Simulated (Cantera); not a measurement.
# Equilibrium for silicon etching in halogen gases: Si + Br2 + N2

Feed: 1 mol Si, 0.99 mol Br2, 3.4 mol N2, held at 1525 K.

Method: chemical equilibrium by Gibbs-energy minimisation in Cantera with the NASA 1993 tables (ideal gas, pure condensed phases). Candidate condensed phases: Br2, Si, Si3N4; 13 gas species. The tables' values for SiBr3, SiBr are old estimates; treat these amounts as uncertain. The numbers say what is thermodynamically allowed, not how fast it happens.

From 1.00e-5 bar to 3.60e-5 bar the condensed part is Si(s). From 0.000130 bar to 1.00 bar the condensed part is Si3N4(s). The main Si-bearing gas is SiBr2 at 1.00e-5 bar and SiBr4 at 1.00 bar. The share of Si in condensed phases is highest at 1.00 bar (47.7 %) and lowest at 0.00170 bar (10.3 %).

| P (Pa) | x N2 | x SiBr2 | x Br | x SiBr4 | x SiBr3 | x SiBr | x Si | n Si(s) | n Si3N4(s) |
|---|---|---|---|---|---|---|---|---|---|
| 1 | 0.712 | 0.128 | 0.155 | 2.52e-7 | 4.31e-5 | 0.00320 | 0.00189 | 0.364 | 0 |
| 3.60 | 0.737 | 0.167 | 0.0932 | 1.54e-6 | 0.000122 | 0.00192 | 0.000524 | 0.218 | 0 |
| 13 | 0.747 | 0.194 | 0.0572 | 8.79e-6 | 0.000313 | 0.00101 | 0.000124 | 0 | 0.0449 |
| 46 | 0.753 | 0.199 | 0.0470 | 7.64e-5 | 0.000935 | 0.000356 | 1.51e-5 | 0 | 0.0385 |
| 170 | 0.758 | 0.200 | 0.0381 | 0.000688 | 0.00282 | 0.000120 | 1.70e-6 | 0 | 0.0342 |
| 600 | 0.766 | 0.191 | 0.0302 | 0.00516 | 0.00754 | 4.08e-5 | 2.06e-7 | 0 | 0.0382 |
| 2200 | 0.786 | 0.149 | 0.0217 | 0.0277 | 0.0154 | 1.21e-5 | 2.32e-8 | 0 | 0.0675 |
| 7700 | 0.817 | 0.0819 | 0.0132 | 0.0696 | 0.0181 | 3.12e-6 | 2.80e-9 | 0 | 0.114 |
| 28000 | 0.840 | 0.0339 | 0.00692 | 0.104 | 0.0143 | 6.77e-7 | 3.20e-10 | 0 | 0.145 |
| 100000 | 0.852 | 0.0127 | 0.00343 | 0.122 | 0.00945 | 1.43e-7 | 3.80e-11 | 0 | 0.159 |
x: gas mole fraction; n: condensed amount in mol.
